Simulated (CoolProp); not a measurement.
The fluid at 293.15 K and 6.64 MPa flows at 11 m/s in a round tube of 6 mm bore and 0.25 µm roughness, fully developed (64/Re and Nu = 3.66 if laminar; Colebrook and Gnielinski if turbulent). The same conditions are run with several fluids, on thermodynamics alone (safety and materials aside).

Values from CoolProp's reference Helmholtz-energy equation of state of each fluid (R124: de Vries 1995; n-nonane: Lemmon 2006; n-dodecane: Lemmon 2004; R142b: Lemmon 2006; n-hexane: Thol 2019).

Rank R124, n-nonane, n-dodecane, R142b, n-hexane by Reynolds number, highest first.

R124 (313000), R142b (286000), n-hexane (131000), n-nonane (63600), n-dodecane (30800)

| fluid | Darcy friction factor | pressure drop (Pa/m) | heat-transfer coefficient (W/(m² K)) | mass flow (kg/h) |
|---|---|---|---|---|
| R124 | 0.0148 | 209000 | 16400 | 1570 |
| n-nonane | 0.0200 | 146000 | 11300 | 810 |
| n-dodecane | 0.0235 | 178000 | 8220 | 844 |
| R142b | 0.0150 | 173000 | 16600 | 1280 |
| n-hexane | 0.0173 | 116000 | 14900 | 746 |

Transport values come from each fluid's own correlations; those of R124, R142b are estimates that may be off by 10 % or more.
